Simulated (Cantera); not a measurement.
Cantera with NASA thermochemical tables; ideal gases at 1 bar, condensed phases pure. Values are per mole of reaction as written; species without (g) are pure solids or liquids, kept so even where they would boil at 1 bar.

7 N2(g) + 2 CrO3(g) → 2 CrN + 6 N2O(g)

```json
[
 {"T (K)": "300", "ΔH° (kJ)": "840.8", "ΔS° (J/K)": "-479.1", "ΔG° (kJ)": "984.5", "log10 K": "-171.42"},
 {"T (K)": "1625", "ΔH° (kJ)": "902.2", "ΔS° (J/K)": "-411.9", "ΔG° (kJ)": "1571.5", "log10 K": "-50.52"},
 {"T (K)": "1675", "ΔH° (kJ)": "905.4", "ΔS° (J/K)": "-409.9", "ΔG° (kJ)": "1592.1", "log10 K": "-49.65"},
 {"T (K)": "1725", "ΔH° (kJ)": "…", "ΔS° (J/K)": "…", "ΔG° (kJ)": "…", "log10 K": "…"},
 {"T (K)": "1775", "ΔH° (kJ)": "912.0", "ΔS° (J/K)": "-406.1", "ΔG° (kJ)": "1632.9", "log10 K": "-48.05"},
 {"T (K)": "1825", "ΔH° (kJ)": "…", "ΔS° (J/K)": "…", "ΔG° (kJ)": "…", "log10 K": "…"},
 {"T (K)": "1875", "ΔH° (kJ)": "918.7", "ΔS° (J/K)": "-402.4", "ΔG° (kJ)": "1673.3", "log10 K": "-46.62"}
]
```

Question: Some entries are withheld; supply them.

Answer: 
- 1725, ΔH° (kJ): 908.7
- 1725, ΔS° (J/K): -408.0
- 1725, ΔG° (kJ): 1612.5
- 1725, log10 K: -48.83
- 1825, ΔH° (kJ): 915.3
- 1825, ΔS° (J/K): -404.3
- 1825, ΔG° (kJ): 1653.2
- 1825, log10 K: -47.31
